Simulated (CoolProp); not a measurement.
A single-stage vapour-compression cycle with the fluid: evaporating at 288.15 K (dew point), condensing at 310.15 K (bubble point), superheat 5 K, subcooling 5 K, compressor efficiency 0.8, no pressure losses. The same conditions are run with several fluids, on thermodynamics alone (safety and materials aside).

Model: reference Helmholtz-energy equation of state of each fluid (R124: de Vries 1995; R1234ze(E): Thol 2016; n-pentane: Thol 2019; carbonyl sulfide: Lemmon 2006; R1123: Akasaka 2020; R134a: Tillner-Roth 1994), in CoolProp.

**Question.** Rank R124, R1234ze(E), n-pentane, carbonyl sulfide, R1123, R134a by cooling COP, highest first.

**Answer.** n-pentane (10.0), R124 (9.79), R1234ze(E) (9.70), R134a (9.64), carbonyl sulfide (9.46), R1123 (8.55)

```csv
fluid,pressure ratio,discharge temperature (K),refrigerating effect (kJ/kg),volumetric capacity (kJ/m³)
R124,1.97,316.8,137,2310
R1234ze(E),1.94,316.9,155,2930
n-pentane,2.25,314.9,343,483
carbonyl sulfide,1.72,335.7,237,6650
R1123,1.72,323.5,131,9470
R134a,1.92,320.4,167,3870
```
